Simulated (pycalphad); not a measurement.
All values are pycalphad results on the COST 507 light-alloy database (1999) (1 atm), not direct measurements. The data set is of 1999 and partly superseded. Not assessed as a whole: an extrapolation from subsystems, which can miss ternary compounds. Phase fractions are per mole of atoms.

Task: Give the equilibrium state of Al-3.49Si-14.5Cu (at.%) at 650 K.

Result: FCC_A1, fraction 0.533, with 0.20 Si, 0.51 Cu at.%; ALCU_THETA, fraction 0.433, with no Si, 32.9 Cu at.%; DIAMOND_A4, fraction 0.034, with >99.99 Si, no Cu at.%.

Task: Give the equilibrium state of Al-3.49Si-14.5Cu (at.%) at 800 K.

Result: LIQUID, fraction 0.755, with 4.5 Si, 16.0 Cu at.%; FCC_A1, fraction 0.183, with 0.57 Si, 2.3 Cu at.%; ALCU_THETA, fraction 0.062, with no Si, 32.0 Cu at.%.

Database names, with the compositions (at.%) that they take in these runs: ALCU_THETA: Al 67 Cu 32. FCC_A1 is fcc; DIAMOND_A4 is diamond (Si). An entry "none" or "no" means that the model of the phase leaves that element out.
